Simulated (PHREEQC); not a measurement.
Part of a PHREEQC output (ion-association model, phreeqc.dat) (species under 1e-09 mol/kgw left out):

```
Initial solution 1.

-----------------------------Solution composition------------------------------

	Elements           Molality       Moles

	Cl                2.600e-03   2.600e-03
	Cu(2)             1.300e-03   1.300e-03
	S(6)              8.200e-04   8.200e-04

----------------------------Description of solution----------------------------

                                       pH  =   2.835      Charge balance
                                       pe  =   4.000
    Specific Conductance (µS/cm,  20°C)  = 822
                        Density (g/cm³)  =   0.99843
                               Volume (L)  =   1.00183
                        Activity of water  =   1.000
                 Ionic strength (mol/kgw)  =   5.876e-03
                       Mass of water (kg)  =   1.000e+00
                 Total alkalinity (eq/kg)  =  -1.640e-03
                       Temperature (°C)  =  20.00
                  Electrical balance (eq)  =   1.952e-18
 Percent error, 100*(Cat-|An|)/(Cat+|An|)  =   0.00
                               Iterations  =   9
                                  Total H  = 1.110141e+02
                                  Total O  = 5.550950e+01

----------------------------Distribution of species----------------------------

                                               Log       Log       Log    mole V
   Species          Molality    Activity  Molality  Activity     Gamma  cm³/mol

   H+              1.573e-03   1.462e-03    -2.803    -2.835    -0.032      0.00
   H2O             5.551e+01   9.999e-01     1.744    -0.000     0.000     18.05
Cl            2.600e-03
   Cl-             2.595e-03   2.392e-03    -2.586    -2.621    -0.035     17.95
   CuCl+           4.830e-06   4.454e-06    -5.316    -5.351    -0.035      2.06
   CuCl2           5.407e-09   5.415e-09    -8.267    -8.266     0.001     24.79
Cu(2)         1.300e-03
   Cu+2            1.210e-03   8.874e-04    -2.917    -3.052    -0.135    -26.43
   CuSO4           8.490e-05   8.501e-05    -4.071    -4.071     0.001     12.42
   CuCl+           4.830e-06   4.454e-06    -5.316    -5.351    -0.035      2.06
   CuOH+           6.581e-09   6.068e-09    -8.182    -8.217    -0.035     (0)
   CuCl2           5.407e-09   5.415e-09    -8.267    -8.266     0.001     24.79
S(6)          8.200e-04
   SO4-2           6.678e-04   4.860e-04    -3.175    -3.313    -0.138     13.96
   CuSO4           8.490e-05   8.501e-05    -4.071    -4.071     0.001     12.42
   HSO4-           6.732e-05   6.209e-05    -4.172    -4.207    -0.035     39.95

------------------------------Saturation indices-------------------------------

  Phase               SI** log IAP   log K(293 K,   1 atm)

  H2(g)           -13.71    -16.80   -3.09  H2
  H2O(g)           -1.63     -0.00    1.63  H2O
  O2(g)           -57.57    -60.43   -2.85  O2

**For a gas, SI = log10(fugacity). Fugacity = pressure * phi / 1 atm.
  For ideal gases, phi = 1.
```

Task: What share of the S does its main species hold, and what mean charge does dissolved S carry?

Result: SO4-2 holds 81 % of the S; over all its species the charge per S is -1.71.

Precipitation was switched off in this run. Species that the database lacks are ignored. Rows of some solids may be left out of the saturation table. The pe isn't typed and stays at its default of 4, so the indices of metals, sulfur and redox gases mean little.
